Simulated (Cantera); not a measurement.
**Ignition delay**

Mixture: 2.93 % C₂H₄, 20.4 % O₂, 76.7 % N₂, at 0.987 atm, adiabatic and at constant volume. Ignition delay is the time to a rise of 400 K.

Cantera simulation using GRI-Mech 3.0 (53 species, 325 reactions); the numbers are that mechanism's predictions, not measurements. GRI-Mech 3.0 was tuned for natural gas; its chemistry of ethylene as a main component is partial and can be far from experiment.

```
T0 (K)  delay (ms)
------  ----------
1200         0.333
1300         0.122
1400        0.0666
1500        0.0424
1600        0.0292
1700        0.0213
1800        0.0160
```

```yaml
apparent activation energy between 1600 and 1800 K: 72 kJ/mol
```
